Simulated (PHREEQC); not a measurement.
0.062 mol of Quartz (SiO2) reacts with 1 kg of water holding 15 mmol/kgw NaCl at 25 °C by the database's rate law, with 0.38 m² per mol, salt factor 24. Oxygen alone is held at its pressure in air (log pO2 = -0.68). No CO2 enters from the air. No other solid was allowed to form.

Base run: PHREEQC, ion-association model, phreeqc.dat. Each further column changes one thing. The table gives dissolved Si (mol/kgw).

| time (s) | base | surface area ten times larger | temperature from 25 to 40 °C |
|---|---|---|---|
| 2000 | 2.30e-11 | 2.30e-10 | 1.31e-10 |
| 3170 | 3.64e-11 | 3.64e-10 | 2.07e-10 |
| 5020 | 5.77e-11 | 5.77e-10 | 3.28e-10 |
| 7960 | 9.15e-11 | 9.15e-10 | 5.20e-10 |
| 20000 | 2.30e-10 | 2.30e-9 | 1.31e-9 |
| 31700 | 3.64e-10 | 3.64e-9 | 2.07e-9 |
| 50200 | 5.77e-10 | 5.77e-9 | 3.28e-9 |
| 79600 | 9.15e-10 | 9.15e-9 | 5.20e-9 |
| 126000 | 1.45e-9 | 1.45e-8 | 8.24e-9 |
| 200000 | 2.30e-9 | 2.30e-8 | 1.31e-8 |
| 502000 | 5.77e-9 | 5.77e-8 | 3.28e-8 |
| 796000 | 9.15e-9 | 9.14e-8 | 5.20e-8 |
| 1260000 | 1.45e-8 | 1.45e-7 | 8.24e-8 |
| 2000000 | 2.30e-8 | 2.29e-7 | 1.31e-7 |

 Away from 25 °C the constants follow the database's enthalpies or fits; those with neither stay at their 25 °C values.
